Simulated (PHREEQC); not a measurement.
Predominance of As at 40 °C: total As 0.0005 mol/kgw, Br 0.013, S(6) 0.0069, in an inert sodium salt; pH is set by adding NaOH or an inert acid, and the ionic strength runs from 0.17 to 0.63 mol/kgw over the map. No CO2 enters from the air. The second axis is pe, inside the stability field of water, with full redox equilibrium; S(-2) is shut off. Solids allowed: Arsenolite, As_native. Others were left out.  Each point names the form that holds most of the As.

All values are PHREEQC results (ion-association model, wateq4f.dat), not measurements.

Question: Which form predominates at each of these points? (1) pH 9, pe 5 (Eh 0.31 V); (2) pH 5, pe 11 (Eh 0.68 V); (3) pH 1, pe 15.5 (Eh 0.96 V); (4) pH 13, pe 5 (Eh 0.31 V); (5) pH 9, pe -1 (Eh -0.06 V); (6) pH 4, pe 12.5 (Eh 0.78 V); (7) pH 13, pe -7 (Eh -0.43 V).

Answer: (1) HAsO4-2; (2) H2AsO4-; (3) H3AsO4 (aq); (4) AsO4-3; (5) HAsO4-2; (6) H2AsO4-; (7) AsO4-3.

Phases and species missing from the database can't appear, and slow reactions may keep a real system off this map. Away from 25 °C the constants follow the database's enthalpies or fits; those with neither stay at their 25 °C values. Bromine and chlorine redox is not in the database.
